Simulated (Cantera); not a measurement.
Feed: 1 mol Si, 5.3 mol Br2, a varied amount of H2, held at 1700 K and 0.100 bar.

Cantera equilibrium calculation (NASA polynomials, part measured and part estimated; ideal gas, pure solids and liquids). Candidate condensed phases: Br2, Si; 19 gas species. The tables' values for SiBr3 are old estimates; treat these amounts as uncertain. Kinetics and transport are ignored.

### Question
At 0.25 mol H2, list the 4 most abundant gas species with their mole fractions, and the condensed phases.

### Answer
Br 0.704, SiBr4 0.131, Br2 0.0844, HBr 0.0704. Condensed: gas only.
